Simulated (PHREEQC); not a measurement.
Part of a PHREEQC output (ion-association model, phreeqc.dat) (species under 1e-09 mol/kgw left out):

```
Initial solution 1.

-----------------------------Solution composition------------------------------

	Elements           Molality       Moles

	Na                6.400e-03   6.400e-03
	S(6)              6.400e-03   6.400e-03

----------------------------Description of solution----------------------------

                                       pH  =   2.344      Charge balance
                                       pe  =   4.000
    Specific Conductance (µS/cm,  20°C)  = 2344
                        Density (g/cm³)  =   0.99885
                               Volume (L)  =   1.00192
                        Activity of water  =   1.000
                 Ionic strength (mol/kgw)  =   1.630e-02
                       Mass of water (kg)  =   1.000e+00
                 Total alkalinity (eq/kg)  =  -6.400e-03
                       Temperature (°C)  =  20.00
                  Electrical balance (eq)  =   4.005e-15
 Percent error, 100*(Cat-|An|)/(Cat+|An|)  =   0.00
                               Iterations  =   9
                                  Total H  = 1.110188e+02
                                  Total O  = 5.553182e+01

----------------------------Distribution of species----------------------------

                                               Log       Log       Log    mole V
   Species          Molality    Activity  Molality  Activity     Gamma  cm³/mol

   H+              5.043e-03   4.527e-03    -2.297    -2.344    -0.047      0.00
   H2O             5.551e+01   9.997e-01     1.744    -0.000     0.000     18.05
Na            6.400e-03
   Na+             6.308e-03   5.572e-03    -2.200    -2.254    -0.054     -1.62
   NaSO4-          9.229e-05   8.175e-05    -4.035    -4.088    -0.053     14.69
S(6)          6.400e-03
   SO4-2           4.951e-03   3.023e-03    -2.305    -2.520    -0.214     14.14
   HSO4-           1.357e-03   1.196e-03    -2.868    -2.922    -0.055     39.99
   NaSO4-          9.229e-05   8.175e-05    -4.035    -4.088    -0.053     14.69

------------------------------Saturation indices-------------------------------

  Phase               SI** log IAP   log K(293 K,   1 atm)

  H2(g)           -12.73    -15.82   -3.09  H2
  H2O(g)           -1.63     -0.00    1.63  H2O
  O2(g)           -59.53    -62.39   -2.85  O2

**For a gas, SI = log10(fugacity). Fugacity = pressure * phi / 1 atm.
  For ideal gases, phi = 1.
```

**Question.** What share of the S does its main species hold, and what mean charge does dissolved S carry?

**Answer.** SO4-2 holds 77 % of the S; over all its species the charge per S is -1.77.

Precipitation was switched off in this run. Rows of some solids may be left out of the saturation table. The pe isn't typed and stays at its default of 4, so the indices of metals, sulfur and redox gases mean little.
